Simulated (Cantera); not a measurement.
## Equilibrium for carbon deposition, reforming and gasification: C₂H₂ + O₂ + N₂

Input: 1 mol C₂H₂, a varied amount of O₂, 19 mol N₂, held at 1025 K and 0.100 bar.

Method: chemical equilibrium by Gibbs-energy minimisation in Cantera with the NASA 1993 tables (ideal gas, pure condensed phases). Candidate condensed phases: C, C₆H₆, C₇H₈, C₈H₁₈, H₂O; 136 gas species. Equilibrium is a limit: real reactors are often held back by kinetics, nucleation or transport.

From 0.1 mol O₂ to 1 mol O₂ the condensed part is C(graphite). At 1.2 mol O₂ nothing is condensed. The main C-bearing gas is CO throughout. The share of C in condensed phases is highest at 0.1 mol O₂ (90.0 %) and lowest at 1.2 mol O₂ (0.0 %).

```
n(O₂) (mol)   x N₂     x CO    x H₂     x CO₂     x H₂O  n C(graphite)
-----------  -----  -------  ------  --------  --------  -------------
0.1          0.941  0.00988  0.0495   3.36e-6   1.30e-5           1.80
0.29         0.923   0.0281  0.0485   2.72e-5   3.62e-5           1.42
0.48         0.907   0.0456  0.0476   7.16e-5   5.76e-5           1.04
0.67         0.891   0.0625  0.0468  0.000134   7.75e-5          0.664
0.86         0.875   0.0787  0.0459  0.000213   9.59e-5          0.286
1            0.864   0.0903  0.0453  0.000280  0.000109        0.00819
1.2          0.864   0.0779  0.0403    0.0130   0.00518              0
```
x: gas mole fraction; n: condensed amount in mol.
